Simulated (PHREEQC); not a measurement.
Predominance of Ca at 25 °C: total Ca 3e-05 mol/kgw, in an inert sodium salt; pH is set by adding NaOH or an inert acid, and the ionic strength runs from 0.10 to 0.42 mol/kgw over the map. No CO2 enters from the air. The second axis is log10 of total P in mol/kgw; Ca is present as Ca, under 0.21 atm of O2. Solids allowed: Portlandite, Hydroxyapatite. Others were left out.  Each point names the form that holds most of the Ca.

Computed with PHREEQC (ion-association model, wateq4f.dat).

Problem. Which form predominates at each of these points? (1) pH 3.5, log total P -5.2; (2) pH 9, log total P -2.2; (3) pH 4.5, log total P -7.2; (4) pH 9, log total P -1.2.

Solution. (1) Ca+2; (2) Hydroxyapatite (solid); (3) Ca+2; (4) Hydroxyapatite (solid).

Phases and species missing from the database can't appear, and slow reactions may keep a real system off this map. H3PO4, which wateq4f.dat lacks, is added to it with the constant of phreeqc.dat.
